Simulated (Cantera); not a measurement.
What does this Cantera script print?

```python
import numpy as np
import cantera as ct

gas_names = """
    H2O2
""".split()
cond_names = """
    K(cr) K(L) KOH(a) KOH(b) KOH(L)
""".split()


def load(file, names, dense=False):
    # The tables refer to 1 bar. Condensed volumes are neglected.
    table = {s.name: s for s in ct.Species.list_from_file(file)}
    out = []
    for n in names:
        d = dict(table[n].input_data)
        d["thermo"] = dict(d["thermo"], **{"reference-pressure": 1e5})
        if dense:
            d["equation-of-state"] = {"model": "constant-volume", "density": "1e6 g/cm^3"}
        out.append(ct.Species.from_dict(d))
    return out


species = {s.name: s for s in load("nasa_gas.yaml", gas_names) + load("nasa_condensed.yaml", cond_names)}
# Each term lists the table entries of one substance; the one whose range holds T is used.
reactions = {
    'H2O2(g) + 2 K = 2 KOH':
        [(-1, ['H2O2']), (-2, ['K(cr)', 'K(L)']), (2, ['KOH(a)', 'KOH(b)', 'KOH(L)'])],
}


def pick(names, T):
    return next(species[n] for n in names if species[n].thermo.min_temp <= T <= species[n].thermo.max_temp)


results = []
for label, terms in reactions.items():
    print(label)
    print("     T/K   dH/kJ  dS/(J/K)   dG/kJ   log10 K")
    for T in [300, 723, 773, 823, 873, 923, 973]:
        used = [(nu, pick(names, T)) for nu, names in terms]
        dH = sum(nu * s.thermo.h(T) for nu, s in used) / 1e6
        dS = sum(nu * s.thermo.s(T) for nu, s in used) / 1e3
        dG = dH - T * dS / 1e3
        logK = -dG * 1e6 / (ct.gas_constant * T * np.log(10))
        results.append((label, T, dH, dS, dG, logK, [s.name for _, s in used]))
        print(f"{T:8g} {dH:8.1f} {dS:8.1f} {dG:8.1f} {logK:8.2f}")
```

Output:

```
H2O2(g) + 2 K = 2 KOH
     T/K   dH/kJ  dS/(J/K)   dG/kJ   log10 K
     300   -713.1   -205.9   -651.3   113.40
     723   -670.6   -135.4   -572.7    41.38
     773   -668.1   -132.1   -566.0    38.25
     823   -665.7   -129.0   -559.5    35.51
     873   -663.4   -126.3   -553.1    33.10
     923   -661.1   -123.7   -546.9    30.95
     973   -658.9   -121.4   -540.8    29.03
```

Standard-state values (1 bar) from the NASA 1993 polynomials, evaluated with Cantera. Condensed species are held in their standard states even where they would react or evaporate.
